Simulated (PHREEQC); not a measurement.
Model water analysis in mmol/kgw, 25 °C, pH 3.8, pe 12.1:

```json
[
 {"constituent": "Na", "mmol/kgw": "9.87"},
 {"constituent": "K", "mmol/kgw": "1.44"},
 {"constituent": "Ca", "mmol/kgw": "5.97"},
 {"constituent": "Mg", "mmol/kgw": "3.99"},
 {"constituent": "Cl", "mmol/kgw": "7.37"},
 {"constituent": "S(6)", "mmol/kgw": "11.8"},
 {"constituent": "Zn", "mmol/kgw": "0.455"},
 {"constituent": "Ba", "mmol/kgw": "0.02"},
 {"constituent": "Fe(3)", "mmol/kgw": "0.0176"},
 {"constituent": "Pb", "mmol/kgw": "0.094"},
 {"constituent": "Cu(2)", "mmol/kgw": "0.016"}
]
```

Valence states are taken as typed.

All values are PHREEQC results (ion-association model, phreeqc.dat), not measurements.

No solid was allowed to form.

Question: Predict the ionic strength, specific conductance, charge-balance error.

Answer: ionic strength 0.0412 mol/kgw; specific conductance 2770 µS/cm; charge-balance error 3.4 %.

Question: In which forms is Mg present?

Answer: Mg+2 67 %, MgSO4 33 % of the Mg.

Saturation is exceeded, for instance for Barite, Anglesite; the values hold only as long as no solid forms.
